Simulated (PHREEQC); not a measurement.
Make-up at 25 °C: 0.3 mol Na2SO4 and 0.15 mol MgCl2 per kg of water. Closed to the air; pH follows from the charge balance.

Model: Pitzer model, pitzer.dat, run in PHREEQC.

Question: Give the saturation index SI = log(IAP/K) of Hexahydrite (MgSO4:6H2O), Thenardite (Na2SO4), Epsomite (MgSO4:7H2O), Kieserite (MgSO4:H2O), Halite (NaCl), before anything precipitates. Which could form?

Answer: Hexahydrite -1.86; Thenardite -2.27; Epsomite -1.59; Kieserite -3.12; Halite -2.76. All of them are undersaturated.

A positive SI says that a solid can form, not how fast.
